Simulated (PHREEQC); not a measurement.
PHREEQC input (ion-association model, wateq4f.dat):

```
SOLUTION 1
  temp 25
  units mol/kgw
  pH 7 charge
  N(5) 0.392046
  Ag 0.22
  K 4.6e-05
  Zn 0.086
END
```

Output:

```
Initial solution 1.

-----------------------------Solution composition------------------------------

	Elements           Molality       Moles

	Ag                2.200e-01   2.200e-01
	K                 4.600e-05   4.600e-05
	N(5)              3.920e-01   3.920e-01
	Zn                8.600e-02   8.600e-02

----------------------------Description of solution----------------------------

                                       pH  =   5.300      Charge balance
                                       pe  =   4.000
                        Activity of water  =   0.988
                 Ionic strength (mol/kgw)  =   4.620e-01
                       Mass of water (kg)  =   1.000e+00
                 Total alkalinity (eq/kg)  =   1.004e-11
                       Temperature (°C)  =  25.00
                  Electrical balance (eq)  =   8.173e-10
 Percent error, 100*(Cat-|An|)/(Cat+|An|)  =   0.00
                               Iterations  =   6
                                  Total H  = 1.110124e+02
                                  Total O  = 5.668236e+01

----------------------------Distribution of species----------------------------

                                               Log       Log       Log    mole V
   Species          Molality    Activity  Molality  Activity     Gamma  cm³/mol

   H+              6.538e-06   5.015e-06    -5.185    -5.300    -0.115      0.00
   OH-             3.089e-09   1.973e-09    -8.510    -8.705    -0.195     (0)
   H2O             5.551e+01   9.884e-01     1.744    -0.005     0.000     18.07
Ag            2.200e-01
   Ag+             2.040e-01   1.492e-01    -0.690    -0.826    -0.136     (0)
   AgNO3           1.604e-02   1.784e-02    -1.795    -1.749     0.046     (0)
   AgOH            2.644e-08   2.941e-08    -7.578    -7.531     0.046     (0)
   Ag(OH)2-        7.924e-15   5.797e-15   -14.101   -14.237    -0.136     (0)
H(0)          3.201e-22
   H2              1.601e-22   1.780e-22   -21.796   -21.750     0.046     (0)
K             4.600e-05
   K+              4.600e-05   2.986e-05    -4.337    -4.525    -0.188     (0)
N(5)          3.920e-01
   NO3-            3.760e-01   2.331e-01    -0.425    -0.632    -0.208     (0)
   AgNO3           1.604e-02   1.784e-02    -1.795    -1.749     0.046     (0)
O(0)          0.000e+00
   O2              0.000e+00   0.000e+00   -48.937   -48.891     0.046     (0)
Zn            8.600e-02
   Zn+2            8.599e-02   2.197e-02    -1.066    -1.658    -0.593     (0)
   ZnOH+           6.489e-06   4.748e-06    -5.188    -5.324    -0.136     (0)
   Zn(OH)2         9.660e-09   1.074e-08    -8.015    -7.969     0.046     (0)
   Zn(OH)3-        9.153e-15   6.697e-15   -14.038   -14.174    -0.136     (0)
   Zn(OH)4-2       7.300e-22   2.092e-22   -21.137   -21.679    -0.543     (0)

------------------------------Saturation indices-------------------------------

  Phase               SI** log IAP   log K(298 K,   1 atm)

  Ag2O             -3.64      8.94   12.58  Ag2O
  AgMetal           8.68     -4.83  -13.51  Ag
  H2(g)           -18.60    -21.75   -3.15  H2
  H2O(g)           -1.52     -0.01    1.51  H2O
  O2(g)           -46.00    -48.89   -2.89  O2
  Zincite(c)       -2.20      8.94   11.14  ZnO
  Zn(NO3)2:6H2O    -6.39     -2.95    3.44  Zn(NO3)2:6H2O
  Zn(OH)2-a        -3.52      8.93   12.45  Zn(OH)2
  Zn(OH)2-b        -2.82      8.93   11.75  Zn(OH)2
  Zn(OH)2-c        -3.27      8.93   12.20  Zn(OH)2
  Zn(OH)2-e        -2.57      8.93   11.50  Zn(OH)2
  Zn(OH)2-g        -2.78      8.93   11.71  Zn(OH)2
  ZnMetal         -35.42     -9.66   25.76  Zn
  ZnO(a)           -2.37      8.94   11.31  ZnO

**For a gas, SI = log10(fugacity). Fugacity = pressure * phi / 1 atm.
  For ideal gases, phi = 1.
```

Precipitation was switched off in this run. Species that the database lacks are ignored. Rows of some solids may be left out of the saturation table. The pe isn't typed and stays at its default of 4, so the indices of metals, sulfur and redox gases mean little.
